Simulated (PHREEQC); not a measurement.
Predominance of Mn at 25 °C: total Mn 0.005 mol/kgw, Cl 0.0017, in an inert sodium salt; pH is set by adding NaOH or an inert acid, and the ionic strength runs from 0.031 to 0.56 mol/kgw over the map. No CO2 enters from the air. The second axis is log10 of total C(4) in mol/kgw; Mn is present as Mn(2), closed to oxygen. Solids allowed: Rhodochrosite, Pyrochroite. Others were left out.  Each point names the form that holds most of the Mn.

Computed with PHREEQC (ion-association model, wateq4f.dat).

```
log total C(4) | pH from 4 to 13 in steps of 0.75
    -1 | 1133333333322
 -1.33 | 1133333333322
 -1.67 | 1133333333322
    -2 | 1133333333322
 -2.33 | 1113333333322
 -2.67 | 1111111322222
    -3 | 1111111222222
 -3.33 | 1111111222222
 -3.67 | 1111111222222
    -4 | 1111111222222
 -4.33 | 1111111222222
 -4.67 | 1111111222222
    -5 | 1111111222222
```

Key: 1 = Mn+2, 2 = Pyrochroite (solid), 3 = Rhodochrosite (solid).

Phases and species missing from the database can't appear, and slow reactions may keep a real system off this map.
